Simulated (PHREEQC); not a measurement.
Make-up at 25 °C: 20 mmol/kgw Na3PO4 and 0.12 mmol/kgw KBr. It is in equilibrium with CO2 at log p = 0 (atm). Otherwise closed; pH follows from the charge balance.

Model: ion-association model, phreeqc.dat, run in PHREEQC.

```csv
quantity,before,after
pH,6.28,4.45
HCO3- (mol/kgw),0.0354,0.000437
H2PO4- (mol/kgw),0.0162,0.000199
HPO4-2 (mol/kgw),0.00363,3.79e-7
NaHCO3 (mol/kgw),0.000767,1.39e-7
```

What was changed between the two runs?
(A) diluted 5-fold with water
(B) KBr from 0.00012 to 0.00018 mol/kgw
(C) diluted 10-fold with water
(D) diluted 100-fold with water
(E) KBr from 0.00012 to 1.2e-05 mol/kgw

D, diluted 100-fold with water

This is a speciation only: nothing precipitates in the calculation.
